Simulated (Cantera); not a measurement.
An isothermal, constant-pressure homogeneous reactor starts with C2H4 : O2 : N2 = 0.018 : 0.0031 : 1 (molar parts), at 1150 K and 1.01 bar.

Cantera simulation using GRI-Mech 3.0 (53 species, 325 reactions); the numbers are that mechanism's predictions, not measurements. GRI-Mech 3.0 was tuned for natural gas; its chemistry of ethylene as a main component is partial and can be far from experiment. GRI-Mech 3.0 stops at C3 and has no aromatics, soot or wall deposition, so with more carbon than oxygen in the feed, carbon stays in small species such as C2H2 where larger ones or solid carbon would form.

One state of this run: x C2H4 = 0.00900; x O2 = 3.57e-7; x HCN = 1.21e-8; x NO2 = <1e-12; x C2H2 = 0.00528. x: mole fraction; the columns are a selection and need not sum to one.

**Question.** Which value of t (s) does it belong to?
(A) 0.00977
(B) 0.000100
(C) 0.954
(D) 0.000988

**Answer.** C, 0.954
